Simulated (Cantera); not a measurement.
## Reactions in the system Li-N-O

Cantera with NASA thermochemical tables; ideal gases at 1 bar, condensed phases pure. Values are per mole of reaction as written; species without (g) are pure solids or liquids, kept so even where they would boil at 1 bar.

NO(g) + Li₂O ⇌ 2 Li + NO₂(g)

```csv
T (K),ΔH° (kJ),ΔS° (J/K),ΔG° (kJ),log10 K
573,548.3,64.6,511.3,-46.61
648,548.3,64.6,506.5,-40.83
723,548.2,64.4,501.6,-36.24
798,547.9,64.0,496.8,-32.52
873,547.5,63.5,492.0,-29.44
948,546.9,62.9,487.3,-26.85
1023,545.9,62.3,482.2,-24.62
1098,545.1,61.5,477.6,-22.72
1173,544.1,60.6,473.0,-21.06
1248,543.0,59.8,468.5,-19.61
```
